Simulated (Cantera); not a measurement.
**Silicon etching in halogen gases: Si + HBr**

Feed: 1 mol Si, 1.6 mol HBr, held at 10.0 Pa.

Cantera equilibrium calculation (NASA polynomials, part measured and part estimated; ideal gas, pure solids and liquids). Candidate condensed phases: Br2, Si; 19 gas species. The tables' values for SiBr3, SiBr are old estimates; treat these amounts as uncertain. The numbers say what is thermodynamically allowed, not how fast it happens.

| T (°C) | x H2 | x SiBr2 | x SiBr4 | x HBr | x Br | x SiBr3 | x SiHBr3 | n Si(s) |
|---|---|---|---|---|---|---|---|---|
| 325 | 0.665 | 4.63e-7 | 0.331 | 0.00128 | 3.03e-12 | 1.87e-6 | 0.00227 | 0.600 |
| 400 | 0.662 | 1.43e-5 | 0.330 | 0.00558 | 3.84e-10 | 2.13e-5 | 0.00259 | 0.601 |
| 475 | 0.654 | 0.000219 | 0.325 | 0.0179 | 1.84e-8 | 0.000147 | 0.00283 | 0.604 |
| 550 | 0.635 | 0.00199 | 0.314 | 0.0453 | 4.33e-7 | 0.000697 | 0.00295 | 0.611 |
| 625 | 0.598 | 0.0121 | 0.290 | 0.0949 | 5.94e-6 | 0.00244 | 0.00287 | 0.620 |
| 700 | 0.537 | 0.0519 | 0.236 | 0.166 | 5.26e-5 | 0.00634 | 0.00247 | 0.617 |
| 775 | 0.455 | 0.152 | 0.142 | 0.238 | 0.000314 | 0.0112 | 0.00162 | 0.573 |
| 850 | 0.389 | 0.276 | 0.0477 | 0.274 | 0.00126 | 0.0111 | 0.000689 | 0.491 |
| 925 | 0.368 | 0.337 | 0.00968 | 0.275 | 0.00361 | 0.00688 | 0.000210 | 0.441 |
| 1000 | 0.367 | 0.354 | 0.00186 | 0.265 | 0.00861 | 0.00373 | 6.25e-5 | 0.425 |
| 1075 | 0.369 | 0.356 | 0.000401 | 0.253 | 0.0184 | 0.00206 | 2.04e-5 | 0.421 |
| 1150 | 0.371 | 0.351 | 9.82e-5 | 0.240 | 0.0358 | 0.00118 | 7.29e-6 | 0.426 |
| 1225 | 0.370 | 0.336 | 2.63e-5 | 0.226 | 0.0647 | 0.000682 | 2.77e-6 | 0.440 |
| 1300 | 0.366 | 0.311 | 7.41e-6 | 0.209 | 0.108 | 0.000393 | 1.09e-6 | 0.466 |
x: gas mole fraction; n: condensed amount in mol.

From 325 °C to 1300 °C the condensed part is Si(s). The main Si-bearing gas is SiBr4 at 325 °C and SiBr2 at 1300 °C. The share of Si in condensed phases is highest at 625 °C (62.0 %) and lowest at 1075 °C (42.1 %).
